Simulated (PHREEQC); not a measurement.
# Metal-bearing waste water: speciation

Consider water at 20 °C with 20 mmol/kgw FeCl3, 2.1 mmol/kgw MgSO4 and 160 mmol/kgw Na2SO4. Closed to the air; pH follows from the charge balance.

The numbers come from PHREEQC with the ion-association model, phreeqc.dat.

Question: Give the saturation index SI = log(IAP/K) of Halite (NaCl), Fe(OH)3(a) (Fe(OH)3), Goethite (FeOOH), Hematite (Fe2O3), before anything precipitates. Which could form?

Answer: Halite -3.65; Fe(OH)3(a) +0.18; Goethite +5.90; Hematite +13.79. Supersaturated: Fe(OH)3(a), Goethite, Hematite. (pH 3.18.)
